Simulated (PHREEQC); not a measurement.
Part of a PHREEQC output (ion-association model, phreeqc.dat) (species under 1e-09 mol/kgw left out):

```
Initial solution 1.

-----------------------------Solution composition------------------------------

	Elements           Molality       Moles

	Cl                1.900e-03   1.900e-03
	K                 1.900e-03   1.900e-03
	Na                9.800e-05   9.800e-05
	P                 9.000e-03   9.000e-03
	S(6)              4.900e-05   4.900e-05

----------------------------Description of solution----------------------------

                                       pH  =   2.304      Charge balance
                                       pe  =   4.000
    Specific Conductance (µS/cm,  25°C)  = 2207
                        Density (g/cm³)  =   0.99767
                               Volume (L)  =   1.00337
                        Activity of water  =   1.000
                 Ionic strength (mol/kgw)  =   7.415e-03
                       Mass of water (kg)  =   1.000e+00
                 Total alkalinity (eq/kg)  =  -9.000e-03
                       Temperature (°C)  =  25.00
                  Electrical balance (eq)  =   7.617e-17
 Percent error, 100*(Cat-|An|)/(Cat+|An|)  =   0.00
                               Iterations  =  10
                                  Total H  = 1.110394e+02
                                  Total O  = 5.554241e+01

----------------------------Distribution of species----------------------------

                                               Log       Log       Log    mole V
   Species          Molality    Activity  Molality  Activity     Gamma  cm³/mol

   H+              5.381e-03   4.965e-03    -2.269    -2.304    -0.035      0.00
   H2O             5.551e+01   9.997e-01     1.744    -0.000     0.000     18.07
Cl            1.900e-03
   Cl-             1.900e-03   1.734e-03    -2.721    -2.761    -0.040     18.13
K             1.900e-03
   K+              1.900e-03   1.733e-03    -2.721    -2.761    -0.040      9.06
   KSO4-           3.309e-07   3.031e-07    -6.480    -6.518    -0.038     34.16
Na            9.800e-05
   Na+             9.799e-05   8.962e-05    -4.009    -4.048    -0.039     -1.40
   NaSO4-          1.221e-08   1.118e-08    -7.913    -7.952    -0.038     14.20
P             9.000e-03
   H2PO4-          5.394e-03   4.941e-03    -2.268    -2.306    -0.038     33.27
   H3PO4           3.606e-03   3.612e-03    -2.443    -2.442     0.001     47.41
   HPO4-2          8.808e-08   6.180e-08    -7.055    -7.209    -0.154      6.92
S(6)          4.900e-05
   SO4-2           3.550e-05   2.489e-05    -4.450    -4.604    -0.154     14.72
   HSO4-           1.315e-05   1.202e-05    -4.881    -4.920    -0.039     40.33
   KSO4-           3.309e-07   3.031e-07    -6.480    -6.518    -0.038     34.16
   NaSO4-          1.221e-08   1.118e-08    -7.913    -7.952    -0.038     14.20

------------------------------Saturation indices-------------------------------

  Phase               SI** log IAP   log K(298 K,   1 atm)

  H2(g)           -12.66    -15.76   -3.10  H2
  H2O(g)           -1.50     -0.00    1.50  H2O
  Halite           -8.38     -6.81    1.57  NaCl
  O2(g)           -57.97    -60.86   -2.89  O2
  Sylvite          -6.42     -5.52    0.90  KCl

**For a gas, SI = log10(fugacity). Fugacity = pressure * phi / 1 atm.
  For ideal gases, phi = 1.
```

Question: What share of the P does its main species hold, and what mean charge does dissolved P carry?

Answer: H2PO4- holds 60 % of the P; over all its species the charge per P is -0.60.

This is a speciation only: nothing precipitates in the calculation. Species that the database lacks are ignored. Rows of some solids may be left out of the saturation table. The pe isn't typed and stays at its default of 4, so the indices of metals, sulfur and redox gases mean little.
